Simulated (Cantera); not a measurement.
A freely propagating, adiabatic, planar premixed flame of C2H6 : O2 : N2 = 1 : 3.72 : 14 (molar parts), unburnt at 300 K and 1.00 bar; mixture-averaged transport, grid criteria slope 0.08 and curve 0.16, no radiation.

Cantera simulation using GRI-Mech 3.0 (53 species, 325 reactions); the numbers are that mechanism's predictions, not measurements. Burning velocities carry a grid error of a few per cent, more on coarse grids.

Predict: laminar burning velocity; thermal thickness; peak x(CH2CO); peak x(H); peak x(HCN); peak x(CH3).


```json
{
 "laminar_burning_velocity": "40.6 cm/s",
 "thermal_thickness": "0.391 mm",
 "peak x(CH2CO)": "0.000752",
 "peak x(H)": "0.00621",
 "peak x(HCN)": "2.07e-6",
 "peak x(CH3)": "0.00221"
}
```
